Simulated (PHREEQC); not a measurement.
LiOH is added in steps, without added water, to 1 kg of water holding 0.032 mol HF, 0.0068 mol NaF and 1.9e-05 mol H4SiO4, at 73 °C. O2 is buffered at 0.21 atm. No CO2 enters from the air. The run lets Chalcedony precipitate or redissolve, and no other solid.

Base run: PHREEQC, ion-association model, wateq4f.dat. Each further column changes one thing. The table gives HF (mol/kgw).

```csv
LiOH added (mol),base,NaF from 0.0068 to 0.0102 mol/kgw,H4SiO4 left out,temperature from 73 to 70 °C,no solid may form
0,0.0290,0.0290,0.0291,0.0289,0.0290
0.002775,0.0266,0.0265,0.0266,0.0264,0.0266
0.006475,0.0231,0.0230,0.0232,0.0230,0.0231
0.00925,0.0205,0.0203,0.0206,0.0204,0.0205
0.01202,0.0179,0.0177,0.0180,0.0178,0.0179
0.01572,0.0144,0.0143,0.0145,0.0144,0.0144
0.0185,0.0119,0.0117,0.0119,0.0118,0.0119
0.02127,0.00934,0.00924,0.00941,0.00932,0.00934
0.02498,0.00603,0.00596,0.00609,0.00602,0.00603
0.02775,0.00359,0.00355,0.00365,0.00358,0.00359
0.03053,0.00123,0.00121,0.00126,0.00122,0.00123
0.03422,1.18e-8,1.28e-8,1.17e-8,9.62e-9,1.18e-8
0.037,5.23e-9,5.68e-9,5.21e-9,4.26e-9,5.23e-9
```

Away from 25 °C the constants follow the database's enthalpies or fits; those with neither stay at their 25 °C values. SiF6-2 is the database's only silicon fluoride.
